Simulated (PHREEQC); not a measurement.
PHREEQC input (ion-association model, wateq4f.dat):

```
SOLUTION 1
  temp 20
  units mol/kgw
  pH 7 charge
  S(6) 0.54
  Mn(2) 0.28
  As(5) 0.037
  Na 0.52
END
```

Output (species under 1e-10 mol/kgw left out):

```
Initial solution 1.

-----------------------------Solution composition------------------------------

	Elements           Molality       Moles

	As(5)             3.700e-02   3.700e-02
	Mn(2)             2.800e-01   2.800e-01
	Na                5.200e-01   5.200e-01
	S(6)              5.400e-01   5.400e-01

----------------------------Description of solution----------------------------

                                       pH  =   2.446      Charge balance
                                       pe  =   4.000
                        Activity of water  =   0.981
                 Ionic strength (mol/kgw)  =   1.120e+00
                       Mass of water (kg)  =   1.000e+00
                 Total alkalinity (eq/kg)  =  -3.700e-02
                       Temperature (°C)  =  20.00
                  Electrical balance (eq)  =  -5.314e-11
 Percent error, 100*(Cat-|An|)/(Cat+|An|)  =  -0.00
                               Iterations  =   9
                                  Total H  = 1.111234e+02
                                  Total O  = 5.781422e+01

----------------------------Distribution of species----------------------------

                                               Log       Log       Log    mole V
   Species          Molality    Activity  Molality  Activity     Gamma  cm³/mol

   H+              4.830e-03   3.582e-03    -2.316    -2.446    -0.130      0.00
   H2O             5.551e+01   9.806e-01     1.744    -0.009     0.000     18.05
As(5)         3.700e-02
   H2AsO4-         2.592e-02   2.106e-02    -1.586    -1.677    -0.090     (0)
   H3AsO4          1.108e-02   1.434e-02    -1.955    -1.844     0.112     (0)
   HAsO4-2         9.127e-07   3.979e-07    -6.040    -6.400    -0.361     (0)
Mn(2)         2.800e-01
   MnSO4           1.433e-01   1.855e-01    -0.844    -0.732     0.112     (0)
   Mn+2            1.367e-01   2.759e-02    -0.864    -1.559    -0.695     (0)
   MnOH+           2.013e-10   1.283e-10    -9.696    -9.892    -0.196     (0)
Na            5.200e-01
   Na+             4.246e-01   3.074e-01    -0.372    -0.512    -0.140     (0)
   NaSO4-          9.542e-02   6.213e-02    -1.020    -1.207    -0.186     (0)
S(6)          5.400e-01
   SO4-2           2.802e-01   4.165e-02    -0.553    -1.380    -0.828     (0)
   MnSO4           1.433e-01   1.855e-01    -0.844    -0.732     0.112     (0)
   NaSO4-          9.542e-02   6.213e-02    -1.020    -1.207    -0.186     (0)
   HSO4-           2.109e-02   1.303e-02    -1.676    -1.885    -0.209     (0)

------------------------------Saturation indices-------------------------------

  Phase               SI** log IAP   log K(293 K,   1 atm)

  As2O5(cr)       -11.98     -3.66    8.32  As2O5
  Birnessite      -27.39     16.21   43.60  MnO2
  H2(g)           -12.89    -16.02   -3.13  H2
  H2O(g)           -1.65     -0.01    1.64  H2O
  Hausmannite     -39.43     22.86   62.29  Mn3O4
  Manganite       -15.58      9.76   25.34  MnOOH
  Mirabilite       -1.14     -2.49   -1.35  Na2SO4:10H2O
  Mn3(AsO4)2:8H2O  -7.36    -36.06  -28.71  Mn3(AsO4)2:8H2O
  MnSO4            -5.80     -2.94    2.86  MnSO4
  Nsutite         -26.36     16.21   42.56  MnO2
  O2(g)           -59.14    -62.00   -2.85  O2
  Pyrochroite     -11.88      3.32   15.20  Mn(OH)2
  Pyrolusite      -25.99     16.21   42.19  MnO2
  Thenardite       -2.23     -2.40   -0.17  Na2SO4

**For a gas, SI = log10(fugacity). Fugacity = pressure * phi / 1 atm.
  For ideal gases, phi = 1.
```

No solid was allowed to form. The ionic strength is past about 0.7 mol/kgw, beyond the range of this activity model, so the values are rough. The database has no arsenate complexes of Mn. Rows of some solids may be left out of the saturation table. The pe isn't typed and stays at its default of 4, so the indices of metals, sulfur and redox gases mean little.
